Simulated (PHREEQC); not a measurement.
Part of a PHREEQC output (ion-association model, wateq4f.dat) (species under 1e-09 mol/kgw left out):

```
Initial solution 1.

-----------------------------Solution composition------------------------------

	Elements           Molality       Moles

	Cl                5.690e-03   5.690e-03
	Fe(3)             1.300e-04   1.300e-04
	Mg                2.100e-03   2.100e-03

----------------------------Description of solution----------------------------

                                       pH  =   2.948      Charge balance
                                       pe  =   4.000
                        Activity of water  =   1.000
                 Ionic strength (mol/kgw)  =   7.944e-03
                       Mass of water (kg)  =   1.000e+00
                 Total alkalinity (eq/kg)  =  -1.360e-03
                       Temperature (°C)  =  25.00
                  Electrical balance (eq)  =  -4.009e-18
 Percent error, 100*(Cat-|An|)/(Cat+|An|)  =  -0.00
                               Iterations  =  10
                                  Total H  = 1.110138e+02
                                  Total O  = 5.550634e+01

----------------------------Distribution of species----------------------------

                                               Log       Log       Log    mole V
   Species          Molality    Activity  Molality  Activity     Gamma  cm³/mol

   H+              1.225e-03   1.127e-03    -2.912    -2.948    -0.036      0.00
   H2O             5.551e+01   9.998e-01     1.744    -0.000     0.000     18.07
Cl            5.690e-03
   Cl-             5.688e-03   5.174e-03    -2.245    -2.286    -0.041     (0)
   FeCl+2          2.339e-06   1.624e-06    -5.631    -5.789    -0.159     (0)
   FeCl2+          4.120e-08   3.753e-08    -7.385    -7.426    -0.041     (0)
Fe(3)         1.300e-04
   FeOH+2          8.573e-05   5.950e-05    -4.067    -4.225    -0.159     (0)
   Fe+3            2.190e-05   1.039e-05    -4.660    -4.983    -0.324     (0)
   Fe(OH)2+        1.913e-05   1.747e-05    -4.718    -4.758    -0.039     (0)
   FeCl+2          2.339e-06   1.624e-06    -5.631    -5.789    -0.159     (0)
   Fe2(OH)2+4      4.240e-07   9.529e-08    -6.373    -7.021    -0.648     (0)
   FeCl2+          4.120e-08   3.753e-08    -7.385    -7.426    -0.041     (0)
   Fe3(OH)4+5      3.585e-09   3.479e-10    -8.446    -9.459    -1.013     (0)
   Fe(OH)3         1.992e-09   1.996e-09    -8.701    -8.700     0.001     (0)
Mg            2.100e-03
   Mg+2            2.100e-03   1.470e-03    -2.678    -2.833    -0.155     (0)

------------------------------Saturation indices-------------------------------

  Phase               SI** log IAP   log K(298 K,   1 atm)

  Brucite         -13.78      3.06   16.84  Mg(OH)2
  Fe(OH)2.7Cl.3     5.33      2.29   -3.04  Fe(OH)2.7Cl0.3
  Fe(OH)3(a)       -1.03      3.86    4.89  Fe(OH)3
  Goethite          4.86      3.86   -1.00  FeOOH
  H2(g)           -13.90    -17.05   -3.15  H2
  H2O(g)           -1.51     -0.00    1.51  H2O
  Hematite         11.73      7.72   -4.01  Fe2O3
  Maghemite         1.33      7.72    6.39  Fe2O3
  O2(g)           -55.40    -58.29   -2.89  O2

**For a gas, SI = log10(fugacity). Fugacity = pressure * phi / 1 atm.
  For ideal gases, phi = 1.
```

### Question
What share of the Fe does its main species hold, and what mean charge does dissolved Fe carry?

### Answer
FeOH+2 holds 66 % of the Fe; over all its species the charge per Fe is 2.02.

This is a speciation only: nothing precipitates in the calculation. Examples of supersaturated solids here: Hematite (slow to form), Goethite (slow to form). Others may be too. Species that the database lacks are ignored. Rows of some solids may be left out of the saturation table. The pe isn't typed and stays at its default of 4, so the indices of metals, sulfur and redox gases mean little.
